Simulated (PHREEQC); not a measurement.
PHREEQC input (Pitzer model, pitzer.dat):

```
SOLUTION 1
  temp 20
  units mol/kgw
  pH 7 charge
  Na 0.8546
  B 0.0092
END
```

Output (species under 1e-12 mol/kgw left out):

```
Initial solution 1.

-----------------------------Solution composition------------------------------

	Elements           Molality       Moles

	B                 9.200e-03   9.200e-03
	Na                8.546e-01   8.546e-01

----------------------------Description of solution----------------------------

                                       pH  =  13.935      Charge balance
                                       pe  =   4.000
    Specific Conductance (µS/cm,  20°C)  = 121967
                        Density (g/cm³)  =   1.03571
                               Volume (L)  =   0.99907
                        Activity of water  =   0.972
                 Ionic strength (mol/kgw)  =   8.546e-01
                       Mass of water (kg)  =   1.000e+00
                 Total alkalinity (eq/kg)  =   8.546e-01
                       Temperature (°C)  =  20.00
                  Electrical balance (eq)  =   1.473e-12
 Percent error, 100*(Cat-|An|)/(Cat+|An|)  =   0.00
                               Iterations  =  16
                         Gamma iterations  =   4
                      Osmotic coefficient  =   0.93723
                         Density of water  =   0.99820
                                  Total H  = 1.118946e+02
                                  Total O  = 5.638842e+01

----------------------------Distribution of species----------------------------

                                                    MacInnes  MacInnes
                                MacInnes       Log       Log       Log    mole V
   Species          Molality    Activity  Molality  Activity     Gamma  cm³/mol

   OH-             8.454e-01   5.728e-01    -0.073    -0.242    -0.169     -2.59
   H2O             5.551e+01   9.716e-01     1.744    -0.013     0.000     18.05
B             9.200e-03
   B(OH)4-         9.200e-03   4.616e-03    -2.036    -2.336    -0.300     (0)
   B(OH)3          1.129e-07   9.565e-08    -6.947    -7.019    -0.072     38.83
Na            8.546e-01
   Na+             8.546e-01   5.631e-01    -0.068    -0.249    -0.181     -0.62

------------------------------Saturation indices-------------------------------

  Phase               SI** log IAP   log K(293 K,   1 atm)

  Borax           -13.23     -0.77   12.46  Na2(B4O5(OH)4):8H2O
  Boric_acid,s     -6.99     -7.02   -0.03  B(OH)3
  H2O(g)           -1.65     -0.01    1.63  H2O
  NaB5O8:5H2O     -27.28    -21.39    5.89  NaB5O8:5H2O
  NaBO2:4H2O       -2.94      6.63    9.57  NaBO2:4H2O

**For a gas, SI = log10(fugacity). Fugacity = pressure * phi / 1 atm.
  For ideal gases, phi = 1.
```

No solid was allowed to form. Rows of some solids may be left out of the saturation table. The pe isn't typed and stays at its default of 4, so the indices of metals, sulfur and redox gases mean little.
